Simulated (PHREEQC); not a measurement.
PHREEQC input (ion-association model, wateq4f.dat):

```
SOLUTION_MASTER_SPECIES
  Tma  Tma+  0  Tma  74.145  # tetramethylammonium, taken as a free cation
SOLUTION_SPECIES
  Tma+ = Tma+
    -log_k 0
    -gamma 4.0 0
SOLUTION 1
  temp 25
  units mol/kgw
  pH 7 charge
  Tma 0.0021
  Si 2.8e-07
END
```

Output (species under 1e-10 mol/kgw left out):

```
Initial solution 1.

-----------------------------Solution composition------------------------------

	Elements           Molality       Moles

	Si                2.800e-07   2.800e-07
	Tma               2.100e-03   2.100e-03

----------------------------Description of solution----------------------------

                                       pH  =  11.300      Charge balance
                                       pe  =   4.000
                        Activity of water  =   1.000
                 Ionic strength (mol/kgw)  =   2.100e-03
                       Mass of water (kg)  =   1.000e+00
                 Total alkalinity (eq/kg)  =   2.100e-03
                       Temperature (°C)  =  25.00
                  Electrical balance (eq)  =   2.168e-18
 Percent error, 100*(Cat-|An|)/(Cat+|An|)  =   0.00
                               Iterations  =  10
                                  Total H  = 1.110145e+02
                                  Total O  = 5.550832e+01

----------------------------Distribution of species----------------------------

                                               Log       Log       Log    mole V
   Species          Molality    Activity  Molality  Activity     Gamma  cm³/mol

   OH-             2.100e-03   1.995e-03    -2.678    -2.700    -0.022     (0)
   H2O             5.551e+01   9.999e-01     1.744    -0.000     0.000     18.07
Si            2.800e-07
   H3SiO4-         2.672e-07   2.539e-07    -6.573    -6.595    -0.022     (0)
   H4SiO4          8.637e-09   8.641e-09    -8.064    -8.063     0.000     (0)
   H2SiO4-2        4.201e-09   3.443e-09    -8.377    -8.463    -0.086     (0)
Tma           2.100e-03
   Tma+            2.100e-03   1.996e-03    -2.678    -2.700    -0.022     (0)

------------------------------Saturation indices-------------------------------

  Phase               SI** log IAP   log K(298 K,   1 atm)

  Chalcedony       -4.51     -8.06   -3.55  SiO2
  Cristobalite     -4.48     -8.06   -3.59  SiO2
  H2(g)           -30.60    -33.75   -3.15  H2
  H2O(g)           -1.51     -0.00    1.51  H2O
  O2(g)           -21.99    -24.88   -2.89  O2
  Quartz           -4.08     -8.06   -3.98  SiO2
  Silicagel        -5.05     -8.06   -3.02  SiO2
  SiO2(a)          -5.35     -8.06   -2.71  SiO2

**For a gas, SI = log10(fugacity). Fugacity = pressure * phi / 1 atm.
  For ideal gases, phi = 1.
```

No solid was allowed to form. (CH3)4N+ isn't in the database: it is added as a free cation with an ion size of 4 Å. Rows of some solids may be left out of the saturation table. The pe isn't typed and stays at its default of 4, so the indices of metals, sulfur and redox gases mean little.
